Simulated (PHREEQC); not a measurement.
PHREEQC input (ion-association model, phreeqc.dat):

```
SOLUTION 1
  temp 25
  units mol/kgw
  pH 7 charge
  F 0.19883
  Na 0.00083
  C(4) 1 CO2(g) -2
END
```

Output (species under 1e-10 mol/kgw left out):

```
Initial solution 1.

-----------------------------Solution composition------------------------------

	Elements           Molality       Moles

	C(4)              3.390e-04   3.390e-04  Equilibrium with CO2(g)
	F                 1.988e-01   1.988e-01
	Na                8.300e-04   8.300e-04

----------------------------Description of solution----------------------------

                                       pH  =   1.859      Charge balance
                                       pe  =   4.000
    Specific Conductance (µS/cm,  25°C)  = 5468
                        Density (g/cm³)  =   0.99871
                               Volume (L)  =   1.00531
                        Activity of water  =   0.996
                 Ionic strength (mol/kgw)  =   1.625e-02
                       Mass of water (kg)  =   1.000e+00
                 Total alkalinity (eq/kg)  =  -1.980e-01
                       Total CO2 (mol/kg)  =   3.390e-04
                       Temperature (°C)  =  25.00
                  Electrical balance (eq)  =  -4.361e-11
 Percent error, 100*(Cat-|An|)/(Cat+|An|)  =  -0.00
                               Iterations  =  14
                                  Total H  = 1.112104e+02
                                  Total O  = 5.550689e+01

----------------------------Distribution of species----------------------------

                                               Log       Log       Log    mole V
   Species          Molality    Activity  Molality  Activity     Gamma  cm³/mol

   H+              1.543e-02   1.384e-02    -1.812    -1.859    -0.047      0.00
   H2O             5.551e+01   9.964e-01     1.744    -0.002     0.000     18.07
C(4)          3.390e-04
   CO2             3.390e-04   3.403e-04    -3.470    -3.468     0.002     34.43
   HCO3-           1.231e-08   1.090e-08    -7.910    -7.963    -0.053     24.81
   (CO2)2          2.117e-09   2.125e-09    -8.674    -8.673     0.002     68.87
F             1.988e-01
   HF              1.760e-01   1.767e-01    -0.754    -0.753     0.002     12.50
   F-              9.701e-03   8.513e-03    -2.013    -2.070    -0.057     -1.23
   HF2-            6.553e-03   5.771e-03    -2.184    -2.239    -0.055     22.15
   NaF             3.560e-06   3.574e-06    -5.449    -5.447     0.002      7.26
Na            8.300e-04
   Na+             8.264e-04   7.295e-04    -3.083    -3.137    -0.054     -1.34
   NaF             3.560e-06   3.574e-06    -5.449    -5.447     0.002      7.26

------------------------------Saturation indices-------------------------------

  Phase               SI** log IAP   log K(298 K,   1 atm)

  CO2(g)           -2.00     -3.47   -1.47  CO2	 Pressure   0.0 atm, phi 1.000
  H2(g)           -11.77    -14.87   -3.10  H2
  H2O(g)           -1.50     -0.00    1.50  H2O
  O2(g)           -59.76    -62.65   -2.89  O2

**For a gas, SI = log10(fugacity). Fugacity = pressure * phi / 1 atm.
  For ideal gases, phi = 1.
```

No solid was allowed to form. Rows of some solids may be left out of the saturation table. The pe isn't typed and stays at its default of 4, so the indices of metals, sulfur and redox gases mean little. The printed conductance leaves out ions that have no diffusion coefficient in the database.
